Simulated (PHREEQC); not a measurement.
PHREEQC input (ion-association model, phreeqc.dat):

```
SOLUTION 1
  temp 30
  units mmol/kgw
  pH 7 charge
  P 29
  K 29
  S(6) 49
END
```

Output:

```
Initial solution 1.

-----------------------------Solution composition------------------------------

	Elements           Molality       Moles

	K                 2.900e-02   2.900e-02
	P                 2.900e-02   2.900e-02
	S(6)              4.900e-02   4.900e-02

----------------------------Description of solution----------------------------

                                       pH  =   1.446      Charge balance
                                       pe  =   4.000
    Specific Conductance (µS/cm,  30°C)  = 19792
                        Density (g/cm³)  =   1.00122
                               Volume (L)  =   1.00753
                        Activity of water  =   0.997
                 Ionic strength (mol/kgw)  =   8.719e-02
                       Mass of water (kg)  =   1.000e+00
                 Total alkalinity (eq/kg)  =  -9.800e-02
                       Temperature (°C)  =  30.00
                  Electrical balance (eq)  =  -1.894e-13
 Percent error, 100*(Cat-|An|)/(Cat+|An|)  =  -0.00
                               Iterations  =  11
                                  Total H  = 1.111684e+02
                                  Total O  = 5.581822e+01

----------------------------Distribution of species----------------------------

                                               Log       Log       Log    mole V
   Species          Molality    Activity  Molality  Activity     Gamma  cm³/mol

   H+              4.311e-02   3.577e-02    -1.365    -1.446    -0.081      0.00
   OH-             5.314e-13   4.093e-13   -12.275   -12.388    -0.113     -3.59
   H2O             5.551e+01   9.975e-01     1.744    -0.001     0.000     18.09
H(0)          1.691e-14
   H2              8.456e-15   8.628e-15   -14.073   -14.064     0.009     28.60
K             2.900e-02
   K+              2.769e-02   2.140e-02    -1.558    -1.670    -0.112      9.38
   KSO4-           1.306e-03   1.039e-03    -2.884    -2.984    -0.100     34.47
   KHPO4-          4.033e-10   3.206e-10    -9.394    -9.494    -0.100     38.14
O(0)          0.000e+00
   O2              0.000e+00   0.000e+00   -62.676   -62.667     0.009     30.77
P             2.900e-02
   H3PO4           2.358e-02   2.406e-02    -1.627    -1.619     0.009     47.66
   H2PO4-          5.418e-03   4.308e-03    -2.266    -2.366    -0.100     33.45
   HPO4-2          1.970e-08   7.685e-09    -7.705    -8.114    -0.409      7.57
   KHPO4-          4.033e-10   3.206e-10    -9.394    -9.494    -0.100     38.14
   PO4-3           1.031e-18   1.068e-19   -17.987   -18.971    -0.984    -21.46
S(6)          4.900e-02
   HSO4-           3.131e-02   2.465e-02    -1.504    -1.608    -0.104     40.83
   SO4-2           1.639e-02   6.340e-03    -1.785    -2.198    -0.412     16.11
   KSO4-           1.306e-03   1.039e-03    -2.884    -2.984    -0.100     34.47

------------------------------Saturation indices-------------------------------

  Phase               SI** log IAP   log K(303 K,   1 atm)

  H2(g)           -10.95    -14.06   -3.11  H2
  H2O(g)           -1.38     -0.00    1.38  H2O
  O2(g)           -59.74    -62.67   -2.93  O2

**For a gas, SI = log10(fugacity). Fugacity = pressure * phi / 1 atm.
  For ideal gases, phi = 1.
```

This is a speciation only: nothing precipitates in the calculation. Complexes and solids missing from the database can't appear. Rows of some solids may be left out of the saturation table. The pe isn't typed and stays at its default of 4, so the indices of metals, sulfur and redox gases mean little.
